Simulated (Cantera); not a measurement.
A perfectly stirred reactor is fed with C2H6 : O2 : N2 = 1 : 2.33 : 8.77 (molar parts), equivalence ratio 1.5, at 1.00 bar; it is adiabatic with a 800 K inlet, and is followed from long to short residence time, starting on the burning branch (τ in s: 0.29, 0.13, 0.058, 0.026, 0.012, 0.0053, 0.0024, 0.0011, 0.00048, 0.00022, 9.8e-05, 4.4e-05).

Computed with Cantera and GRI-Mech 3.0 (53 species, 325 reactions).

x: mole fraction; the columns are a selection and need not sum to one.

```csv
τ (s),T (K),x C2H6,x O2,x N2O,x CO2,x H2O2
0.29,2313,8.05e-8,4.72e-5,1.15e-8,0.0417,4.88e-9
0.13,2309,1.74e-7,6.63e-5,1.41e-8,0.0417,6.02e-9
0.058,2303,[?],[?],[?],0.0417,[?]
0.026,2295,7.82e-7,0.000161,2.48e-8,0.0417,1.08e-8
0.012,2284,1.58e-6,0.000256,3.38e-8,0.0417,1.46e-8
0.0053,2272,3.35e-6,0.000423,4.81e-8,0.0417,1.96e-8
0.0024,2260,7.01e-6,0.000701,7.04e-8,0.0415,2.55e-8
0.0011,2248,1.49e-5,0.00120,1.05e-7,0.0411,3.36e-8
0.00048,2231,3.46e-5,0.00230,1.52e-7,0.0401,4.99e-8
0.00022,2204,[?],[?],1.63e-7,0.0380,[?]
9.8e-5,2141,0.000231,0.0105,9.11e-8,0.0329,2.37e-7
4.4e-5,800,0.0826,0.193,<1e-12,<1e-12,<1e-12
```

**Question.** Some entries are withheld; supply them.

**Answer.** 
- 0.058, x C2H6: 3.73e-7
- 0.058, x O2: 0.000101
- 0.058, x N2O: 1.84e-8
- 0.058, x H2O2: 7.93e-9
- 0.00022, x C2H6: 8.13e-5
- 0.00022, x O2: 0.00455
- 0.00022, x H2O2: 8.92e-8
